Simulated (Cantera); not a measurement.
A closed system holds: 1 mol Cu2O, 1.1 mol CH4, 0.56 mol N2, 18 mol CO, at 10.0 Torr.

Method: chemical equilibrium by Gibbs-energy minimisation in Cantera with the NASA 1993 tables (ideal gas, pure condensed phases). Candidate condensed phases: C, C6H6, C7H8, C8H18, Cu, CuO, Cu(OH)2, Cu2O, H2O; 139 gas species. Rates play no part. All values below are at 1950 °C.

Base state: CO 0.793, Cu 0.0835, H2 0.0829, N2 0.0226, H 0.0160, HCN 0.00140, C2H2 (acetylene) 0.000240, HNC 0.000115 (mole fractions); condensed: C(graphite).

Problem. What changes in the equilibrium state with this change: CH4 from 1.1 to 1.5 mol?

Solution. 
```csv
species,before,after
CO,0.793,0.766
H2,0.0829,0.111
Cu,0.0835,0.0806
H,0.0160,0.0185
N2,0.0226,0.0217
C2H2 (acetylene),0.000240,0.000321
HCN,0.00140,0.00159
"C(graphite), mol",0.0517,0.441
```
